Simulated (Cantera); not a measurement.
A closed system holds: 1 mol SiC, 4.8 mol CO2, 760 mol N2, at 75.0 Torr.

These are equilibrium values from Cantera (NASA tables, ideal gas, pure condensed phases), not measurements of a reactor. Candidate condensed phases: C, Si, SiC, SiO2, Si2N2O, Si3N4; 34 gas species. The tables hold silica as quartz up to 1696 K and as liquid above; real silica turns to tridymite and cristobalite and melts near 1996 K. Equilibrium is a limit: real reactors are often held back by kinetics, nucleation or transport.

Question: At 1350 K, list the 3 most abundant gas species with their mole fractions, and the condensed phases.

Answer: N2 0.992, CO 0.00522, CO2 0.00235. Condensed: SiO2(β-quartz).
